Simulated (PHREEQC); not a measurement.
Part of a PHREEQC output (ion-association model, phreeqc.dat) (species under 1e-09 mol/kgw left out):

```
Initial solution 1.

-----------------------------Solution composition------------------------------

	Elements           Molality       Moles

	C(4)              2.700e-02   2.700e-02
	S(6)              2.400e-01   2.400e-01
	Si                5.000e-07   5.000e-07

----------------------------Description of solution----------------------------

                                       pH  =   0.671      Charge balance
                                       pe  =   4.000
    Specific Conductance (µS/cm,  20°C)  = 73746
                        Density (g/cm³)  =   1.01297
                               Volume (L)  =   1.01161
                        Activity of water  =   0.991
                 Ionic strength (mol/kgw)  =   3.050e-01
                       Mass of water (kg)  =   1.000e+00
                 Total alkalinity (eq/kg)  =  -4.800e-01
                       Total CO2 (mol/kg)  =   2.700e-02
                       Temperature (°C)  =  20.00
                  Electrical balance (eq)  =   9.388e-12
 Percent error, 100*(Cat-|An|)/(Cat+|An|)  =   0.00
                               Iterations  =  11
                                  Total H  = 1.114924e+02
                                  Total O  = 5.652022e+01

----------------------------Distribution of species----------------------------

                                               Log       Log       Log    mole V
   Species          Molality    Activity  Molality  Activity     Gamma  cm³/mol

   H+              2.725e-01   2.133e-01    -0.565    -0.671    -0.106      0.00
   H2O             5.551e+01   9.908e-01     1.744    -0.004     0.000     18.05
C(4)          2.700e-02
   CO2             2.698e-02   2.894e-02    -1.569    -1.539     0.030     34.19
   (CO2)2          1.209e-05   1.297e-05    -4.918    -4.887     0.030     68.37
   HCO3-           7.723e-08   5.578e-08    -7.112    -7.253    -0.141     25.49
S(6)          2.400e-01
   HSO4-           2.075e-01   1.525e-01    -0.683    -0.817    -0.134     40.36
   SO4-2           3.248e-02   8.183e-03    -1.488    -2.087    -0.599     15.67
Si            5.000e-07
   H4SiO4          5.000e-07   5.364e-07    -6.301    -6.271     0.030     52.53

------------------------------Saturation indices-------------------------------

  Phase               SI** log IAP   log K(293 K,   1 atm)

  Chalcedony       -2.65     -6.26   -3.61  SiO2
  CO2(g)           -0.13     -1.54   -1.41  CO2
  H2(g)            -9.38    -12.47   -3.09  H2
  H2O(g)           -1.64     -0.00    1.63  H2O
  O2(g)           -66.24    -69.09   -2.85  O2
  Quartz           -2.21     -6.26   -4.06  SiO2
  SiO2(a)          -3.51     -6.26   -2.75  SiO2

**For a gas, SI = log10(fugacity). Fugacity = pressure * phi / 1 atm.
  For ideal gases, phi = 1.
```

Task: What share of the S does its main species hold, and what mean charge does dissolved S carry?

Result: HSO4- holds 86 % of the S; over all its species the charge per S is -1.14.

This is a speciation only: nothing precipitates in the calculation. Species that the database lacks are ignored. Rows of some solids may be left out of the saturation table. The pe isn't typed and stays at its default of 4, so the indices of metals, sulfur and redox gases mean little.
